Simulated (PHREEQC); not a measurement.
Predominance of Mn at 25 °C: total Mn 7e-06 mol/kgw, in an inert sodium salt; pH is set by adding NaOH or an inert acid, and the ionic strength runs from 0.010 to 0.41 mol/kgw over the map. No CO2 enters from the air. The second axis is log10 of total C(4) in mol/kgw; Mn is present as Mn(2), closed to oxygen. Solids allowed: Rhodochrosite, Pyrochroite. Others were left out.  Each point names the form that holds most of the Mn.

All values are PHREEQC results (ion-association model, wateq4f.dat), not measurements.

Q: Which form predominates at each of these points? (1) pH 11.38, log total C(4) -4.67; (2) pH 6.38, log total C(4) -3.33; (3) pH 8.88, log total C(4) -1; (4) pH 10.12, log total C(4) -2; (5) pH 7, log total C(4) -3.67; (6) pH 12, log total C(4) -3.67.

A: (1) Pyrochroite (solid); (2) Mn+2; (3) Rhodochrosite (solid); (4) Rhodochrosite (solid); (5) Mn+2; (6) Pyrochroite (solid).

Phases and species missing from the database can't appear, and slow reactions may keep a real system off this map.
